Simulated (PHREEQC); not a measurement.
PHREEQC input (ion-association model, phreeqc.dat):

```
SOLUTION 1
  temp 25
  units mol/kgw
  pH 7 charge
  P 0.0002
  K 0.0002
  S(6) 1.4e-06
END
```

Output:

```
Initial solution 1.

-----------------------------Solution composition------------------------------

	Elements           Molality       Moles

	K                 2.000e-04   2.000e-04
	P                 2.000e-04   2.000e-04
	S(6)              1.400e-06   1.400e-06

----------------------------Description of solution----------------------------

                                       pH  =   5.293      Charge balance
                                       pe  =   4.000
    Specific Conductance (µS/cm,  25°C)  = 23
                        Density (g/cm³)  =   0.99706
                               Volume (L)  =   1.00297
                        Activity of water  =   1.000
                 Ionic strength (mol/kgw)  =   2.091e-04
                       Mass of water (kg)  =   1.000e+00
                 Total alkalinity (eq/kg)  =  -2.800e-06
                       Temperature (°C)  =  25.00
                  Electrical balance (eq)  =   4.168e-17
 Percent error, 100*(Cat-|An|)/(Cat+|An|)  =   0.00
                               Iterations  =   7
                                  Total H  = 1.110128e+02
                                  Total O  = 5.550702e+01

----------------------------Distribution of species----------------------------

                                               Log       Log       Log    mole V
   Species          Molality    Activity  Molality  Activity     Gamma  cm³/mol

   H+              5.182e-06   5.099e-06    -5.285    -5.293    -0.007      0.00
   OH-             2.019e-09   1.985e-09    -8.695    -8.702    -0.007     -4.12
   H2O             5.551e+01   1.000e+00     1.744    -0.000     0.000     18.07
H(0)          3.680e-22
   H2              1.840e-22   1.840e-22   -21.735   -21.735     0.000     28.61
K             2.000e-04
   K+              2.000e-04   1.967e-04    -3.699    -3.706    -0.007      8.99
   KSO4-           1.837e-09   1.807e-09    -8.736    -8.743    -0.007     34.09
   KHPO4-          9.215e-10   9.064e-10    -9.035    -9.043    -0.007     38.09
O(0)          0.000e+00
   O2              0.000e+00   0.000e+00   -48.910   -48.910     0.000     30.40
P             2.000e-04
   H2PO4-          1.973e-04   1.941e-04    -3.705    -3.712    -0.007     33.19
   HPO4-2          2.526e-06   2.363e-06    -5.598    -5.626    -0.029      6.65
   H3PO4           1.457e-07   1.457e-07    -6.837    -6.837     0.000     47.41
   KHPO4-          9.215e-10   9.064e-10    -9.035    -9.043    -0.007     38.09
   PO4-3           2.428e-13   2.090e-13   -12.615   -12.680    -0.065    -23.39
S(6)          1.400e-06
   SO4-2           1.398e-06   1.308e-06    -5.855    -5.883    -0.029     14.45
   KSO4-           1.837e-09   1.807e-09    -8.736    -8.743    -0.007     34.09
   HSO4-           6.592e-10   6.483e-10    -9.181    -9.188    -0.007     40.26

------------------------------Saturation indices-------------------------------

  Phase               SI** log IAP   log K(298 K,   1 atm)

  H2(g)           -18.63    -21.74   -3.10  H2
  H2O(g)           -1.50     -0.00    1.50  H2O
  O2(g)           -46.02    -48.91   -2.89  O2

**For a gas, SI = log10(fugacity). Fugacity = pressure * phi / 1 atm.
  For ideal gases, phi = 1.
```

This is a speciation only: nothing precipitates in the calculation. Complexes and solids missing from the database can't appear. Rows of some solids may be left out of the saturation table. The pe isn't typed and stays at its default of 4, so the indices of metals, sulfur and redox gases mean little.
